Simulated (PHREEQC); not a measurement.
Part of a PHREEQC output (ion-association model, phreeqc.dat) (species under 1e-09 mol/kgw left out):

```
Initial solution 1.

-----------------------------Solution composition------------------------------

	Elements           Molality       Moles

	Na                5.600e-02   5.600e-02
	S(6)              2.800e-02   2.800e-02
	Si                3.000e-04   3.000e-04

----------------------------Description of solution----------------------------

                                       pH  =   6.771      Charge balance
                                       pe  =   4.000
    Specific Conductance (µS/cm,  25°C)  = 5226
                        Density (g/cm³)  =   1.00065
                               Volume (L)  =   1.00335
                        Activity of water  =   0.999
                 Ionic strength (mol/kgw)  =   7.858e-02
                       Mass of water (kg)  =   1.000e+00
                 Total alkalinity (eq/kg)  =   7.890e-19
                       Temperature (°C)  =  25.00
                  Electrical balance (eq)  =   2.512e-15
 Percent error, 100*(Cat-|An|)/(Cat+|An|)  =   0.00
                               Iterations  =   4
                                  Total H  = 1.110136e+02
                                  Total O  = 5.561942e+01

----------------------------Distribution of species----------------------------

                                               Log       Log       Log    mole V
   Species          Molality    Activity  Molality  Activity     Gamma  cm³/mol

   H+              2.029e-07   1.695e-07    -6.693    -6.771    -0.078      0.00
   OH-             7.649e-08   5.964e-08    -7.116    -7.224    -0.108     -3.79
   H2O             5.551e+01   9.986e-01     1.744    -0.001     0.000     18.07
Na            5.600e-02
   Na+             5.329e-02   4.258e-02    -1.273    -1.371    -0.097     -1.14
   NaSO4-          2.709e-03   2.175e-03    -2.567    -2.663    -0.095     15.97
S(6)          2.800e-02
   SO4-2           2.529e-02   1.019e-02    -1.597    -1.992    -0.395     15.45
   NaSO4-          2.709e-03   2.175e-03    -2.567    -2.663    -0.095     15.97
   HSO4-           2.112e-07   1.679e-07    -6.675    -6.775    -0.100     40.50
Si            3.000e-04
   H4SiO4          2.997e-04   3.051e-04    -3.523    -3.516     0.008     52.08
   H3SiO4-         3.377e-07   2.655e-07    -6.472    -6.576    -0.104     28.21

------------------------------Saturation indices-------------------------------

  Phase               SI** log IAP   log K(298 K,   1 atm)

  Chalcedony        0.04     -3.51   -3.55  SiO2
  H2(g)           -21.59    -24.69   -3.10  H2
  H2O(g)           -1.50     -0.00    1.50  H2O
  O2(g)           -40.11    -43.00   -2.89  O2
  Quartz            0.47     -3.51   -3.98  SiO2
  SiO2(a)          -0.80     -3.51   -2.71  SiO2

**For a gas, SI = log10(fugacity). Fugacity = pressure * phi / 1 atm.
  For ideal gases, phi = 1.
```

Task: What share of the Na does its main species hold, and what mean charge does dissolved Na carry?

Result: Na+ holds 95 % of the Na; over all its species the charge per Na is 0.90.

No solid was allowed to form. The solution is supersaturated, for example in Quartz (slow to form), so a real one may precipitate; this is no full list. Species that the database lacks are ignored. Rows of some solids may be left out of the saturation table. The pe isn't typed and stays at its default of 4, so the indices of metals, sulfur and redox gases mean little.
